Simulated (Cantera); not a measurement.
Source: NASA polynomial tables (part measured, part estimated), evaluated in Cantera. Values are per mole of reaction as written; species without (g) are pure solids or liquids, kept so even where they would boil at 1 bar.

4 F(g) + 2 SrO → 2 SrF2 + O2(g)

| T (K) | ΔH° (kJ) | ΔS° (J/K) | ΔG° (kJ) | log10 K |
|---|---|---|---|---|
| 500 | -1569.9 | -380.6 | -1379.6 | 144.12 |
| 525 | ___ | ___ | ___ | ___ |
| 550 | ___ | ___ | ___ | ___ |
| 575 | -1570.2 | -381.1 | -1351.0 | 122.73 |
| 600 | -1570.2 | -381.2 | -1341.5 | 116.78 |
| 625 | -1570.3 | -381.3 | -1332.0 | 111.32 |
| 650 | -1570.3 | -381.4 | -1322.4 | 106.27 |

Task: Fill in the missing entries.

Result: 
- 525, ΔH° (kJ): -1570.0
- 525, ΔS° (J/K): -380.8
- 525, ΔG° (kJ): -1370.1
- 525, log10 K: 136.31
- 550, ΔH° (kJ): -1570.1
- 550, ΔS° (J/K): -381.0
- 550, ΔG° (kJ): -1360.5
- 550, log10 K: 129.21
